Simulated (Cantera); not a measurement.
An isothermal, constant-pressure homogeneous reactor starts with CH4 : CO2 : N2 = 1 : 3.8 : 0.14 (molar parts), at 1475 K and 1.01 bar.

Cantera simulation using GRI-Mech 3.0 (53 species, 325 reactions); the numbers are that mechanism's predictions, not measurements.

Task: Predict: x(CH4) at 50.0 s; x(CO2) at 50.0 s; x(C2H4) at 50.0 s; x(CH2O) at 50.0 s; x(C2H2) at 50.0 s.

Result: 
```
Property                                            Result
-----------------  ---------------------------------------
x(CH4) at 50.0 s   0.00462 (gas-phase equilibrium 3.20e-8)
x(CO2) at 50.0 s       0.253 (gas-phase equilibrium 0.240)
x(C2H4) at 50.0 s   9.09e-5 (gas-phase equilibrium <1e-12)
x(CH2O) at 50.0 s  1.38e-7 (gas-phase equilibrium 2.52e-8)
x(C2H2) at 50.0 s   0.00209 (gas-phase equilibrium <1e-12)
```
